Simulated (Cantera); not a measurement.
A freely propagating, adiabatic, planar premixed flame of C2H4 : O2 : N2 = 1 : 3.49 : 13.1 (molar parts), unburnt at 650 K and 0.460 bar; mixture-averaged transport, grid criteria slope 0.08 and curve 0.16, no radiation.

Detailed kinetics in Cantera: GRI-Mech 3.0 (53 species, 325 reactions). GRI-Mech 3.0 was tuned for natural gas; its chemistry of ethylene as a main component is partial and can be far from experiment. Burning velocities carry a grid error of a few per cent, more on coarse grids.

x: mole fraction of selected species; z is measured from the peak of heat release.

| z (mm) | T (K) | u (m/s) | x C2H4 | x O2 | x CO2 | x CH3 | x CO | x HCN |
|---|---|---|---|---|---|---|---|---|
| -1.56 | 650 | 3.02 | 0.0568 | 0.198 | <1e-8 | <1e-8 | 2.33e-7 | <1e-8 |
| -1.04 | 650 | 3.02 | 0.0568 | 0.198 | 9.73e-8 | 8.57e-8 | 5.13e-6 | <1e-8 |
| -0.778 | 651 | 3.03 | 0.0568 | 0.198 | 9.55e-7 | 5.09e-7 | 3.75e-5 | <1e-8 |
| -0.519 | 659 | 3.08 | 0.0564 | 0.197 | 1.62e-5 | 4.06e-6 | 0.000401 | <1e-8 |
| -0.259 | 840 | 3.97 | 0.0496 | 0.182 | 0.00100 | 0.000223 | 0.00968 | 4.32e-8 |
| -0.130 | … | 5.83 | … | … | … | … | … | … |
| 0 | 1613 | 7.89 | 0.00909 | 0.104 | 0.0138 | 0.000881 | 0.0644 | 1.10e-6 |
| 0.130 | 1820 | 8.98 | 0.000860 | 0.0756 | 0.0245 | 0.000228 | 0.0762 | 1.70e-6 |
| 0.259 | 1874 | 9.25 | 3.25e-5 | 0.0623 | 0.0348 | 1.91e-5 | 0.0708 | 1.03e-6 |
| 0.519 | 1909 | 9.38 | 3.13e-8 | 0.0530 | 0.0502 | 9.79e-8 | 0.0568 | 1.65e-7 |
| 1.04 | 1954 | 9.54 | <1e-8 | 0.0476 | 0.0638 | <1e-8 | 0.0442 | <1e-8 |
| 2.07 | 2013 | 9.78 | <1e-8 | 0.0449 | 0.0703 | <1e-8 | 0.0384 | <1e-8 |
| 4.15 | 2092 | 10.1 | <1e-8 | 0.0431 | 0.0739 | <1e-8 | 0.0355 | <1e-8 |

Complete the blanks.


- -0.130, T (K): 1213
- -0.130, x C2H4: 0.0314
- -0.130, x O2: 0.147
- -0.130, x CO2: 0.00518
- -0.130, x CH3: 0.000776
- -0.130, x CO: 0.0339
- -0.130, x HCN: 2.83e-7
